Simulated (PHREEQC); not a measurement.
PHREEQC input (ion-association model, phreeqc.dat):

```
SOLUTION 1
  temp 25
  pressure 300
  units mol/kgw
  pH 7 charge
  F 0.048
  S(6) 0.0065
  Cu(2) 0.0065
  C(4) 1 CO2(g) 0
END
```

Output (species under 1e-12 mol/kgw left out):

```
Initial solution 1.

-----------------------------Solution composition------------------------------

	Elements           Molality       Moles

	C(4)              2.214e-02   2.214e-02  Equilibrium with CO2(g)
	Cu(2)             6.500e-03   6.500e-03
	F                 4.800e-02   4.800e-02
	S(6)              6.500e-03   6.500e-03

----------------------------Description of solution----------------------------

                                       pH  =   2.245      Charge balance
                                       pe  =   4.000
    Specific Conductance (µS/cm,  25°C)  = 3434
                        Density (g/cm³)  =   1.01195
                               Volume (L)  =   0.99113
                        Activity of water  =   0.999
                 Ionic strength (mol/kgw)  =   2.658e-02
                       Mass of water (kg)  =   1.000e+00
                 Total alkalinity (eq/kg)  =  -4.800e-02
                       Total CO2 (mol/kg)  =   2.214e-02
                       Temperature (°C)  =  25.00
                           Pressure (atm)  = 300.00
                  Electrical balance (eq)  =  -1.312e-14
 Percent error, 100*(Cat-|An|)/(Cat+|An|)  =  -0.00
                               Iterations  =  10
                                  Total H  = 1.110604e+02
                                  Total O  = 5.557651e+01

----------------------------Distribution of species----------------------------

                                               Log       Log       Log    mole V
   Species          Molality    Activity  Molality  Activity     Gamma  cm³/mol

   H+              6.463e-03   5.690e-03    -2.190    -2.245    -0.055      0.00
   OH-             2.684e-12   2.289e-12   -11.571   -11.640    -0.069     -2.94
   H2O             5.551e+01   9.985e-01     1.744    -0.001     0.000     17.83
C(4)          2.214e-02
   CO2             2.212e-02   2.225e-02    -1.655    -1.653     0.003     34.29
   (CO2)2          9.035e-06   9.091e-06    -5.044    -5.041     0.003     68.59
   CuHCO3+         4.200e-06   3.604e-06    -5.377    -5.443    -0.066     (0)
   HCO3-           2.797e-06   2.416e-06    -5.553    -5.617    -0.064     25.13
   CuCO3           3.163e-10   3.182e-10    -9.500    -9.497     0.003     (0)
Cu(2)         6.500e-03
   Cu+2            5.177e-03   2.924e-03    -2.286    -2.534    -0.248    -23.67
   CuSO4           1.064e-03   1.071e-03    -2.973    -2.970     0.003     13.09
   CuF+            2.540e-04   2.179e-04    -3.595    -3.662    -0.066     (0)
   CuHCO3+         4.200e-06   3.604e-06    -5.377    -5.443    -0.066     (0)
   CuOH+           5.581e-09   4.777e-09    -8.253    -8.321    -0.068     (0)
   CuCO3           3.163e-10   3.182e-10    -9.500    -9.497     0.003     (0)
   Cu2(OH)2+2      1.842e-11   9.986e-12   -10.735   -11.001    -0.266     (0)
   Cu(OH)2         2.165e-12   2.178e-12   -11.665   -11.662     0.003     (0)
F             4.800e-02
   HF              3.956e-02   3.980e-02    -1.403    -1.400     0.003     13.05
   F-              6.447e-03   5.499e-03    -2.191    -2.260    -0.069     -0.43
   HF2-            8.698e-04   7.464e-04    -3.061    -3.127    -0.066     22.28
   CuF+            2.540e-04   2.179e-04    -3.595    -3.662    -0.066     (0)
S(6)          6.500e-03
   SO4-2           4.321e-03   2.376e-03    -2.364    -2.624    -0.260     13.75
   HSO4-           1.114e-03   9.563e-04    -2.953    -3.019    -0.066     39.80
   CuSO4           1.064e-03   1.071e-03    -2.973    -2.970     0.003     13.09

------------------------------Saturation indices-------------------------------

  Phase               SI** log IAP   log K(298 K, 300 atm)

  CO2(g)           -0.00     -1.65   -1.65  CO2	 Pressure   1.0 atm, phi 0.994
  H2(g)           -12.54    -15.79   -3.25  H2
  H2O(g)           -1.41     -0.00    1.41  H2O
  O2(g)           -58.02    -61.07   -3.05  O2

**For a gas, SI = log10(fugacity). Fugacity = pressure * phi / 1 atm.
  For ideal gases, phi = 1.
```

Precipitation was switched off in this run. Species that the database lacks are ignored. Under pressure, the constants of complexes without a molar volume in the database are unreliable. Rows of some solids may be left out of the saturation table. The pe isn't typed and stays at its default of 4, so the indices of metals, sulfur and redox gases mean little. The printed conductance leaves out ions that have no diffusion coefficient in the database. Solids without a molar volume get a wrong pressure term in the table.
